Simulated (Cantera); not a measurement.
Charge: 1 mol C2H6, 0.0079 mol O2, 6.1 mol N2, equilibrated at 0.0133 bar.

Method: chemical equilibrium by Gibbs-energy minimisation in Cantera with the NASA 1993 tables (ideal gas, pure condensed phases). Candidate condensed phases: C, C6H6, C7H8, C8H18, H2O; 136 gas species. The numbers say what is thermodynamically allowed, not how fast it happens. All values below are at 950 °C.

Base state: N2 0.669, H2 0.329, CO 0.00173, HCN 4.49e-5, CH4 1.92e-5 (mole fractions); condensed: C(graphite).

Question: What changes in the equilibrium state with this change: pressure from 0.0133 bar to 1 atm?

Answer: 
```csv
species,before,after
N2,0.669,0.670
H2,0.329,0.327
CO,0.00173,0.00172
CH4,1.92e-5,0.00144
NH3,3.54e-7,2.66e-5
H2O,1.53e-7,1.15e-5
HCN,4.49e-5,4.48e-5
"C(graphite), mol",1.98,1.97
```
